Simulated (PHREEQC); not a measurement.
Predominance of Fe at 25 °C: total Fe 0.0002 mol/kgw, in an inert sodium salt; pH is set by adding NaOH or an inert acid, and the ionic strength runs from 0.011 to 0.15 mol/kgw over the map. No CO2 enters from the air. The second axis is pe, inside the stability field of water, with full redox equilibrium. Solids allowed: Goethite, Magnetite. Others were left out.  Each point names the form that holds most of the Fe.

All values are PHREEQC results (ion-association model, wateq4f.dat), not measurements.

Question: Which form predominates at each of these points? (1) pH 10, pe -7 (Eh -0.41 V); (2) pH 11, pe -2.5 (Eh -0.15 V); (3) pH 1, pe 2 (Eh 0.12 V); (4) pH 7, pe -2.5 (Eh -0.15 V); (5) pH 1, pe 9.5 (Eh 0.56 V); (6) pH 3, pe 11 (Eh 0.65 V).

Answer: (1) Magnetite (solid); (2) Goethite (solid); (3) Fe+2; (4) Magnetite (solid); (5) Fe+2; (6) Goethite (solid).

Phases and species missing from the database can't appear, and slow reactions may keep a real system off this map.  Solid Fe(OH)2 and iron metal are not in the database.
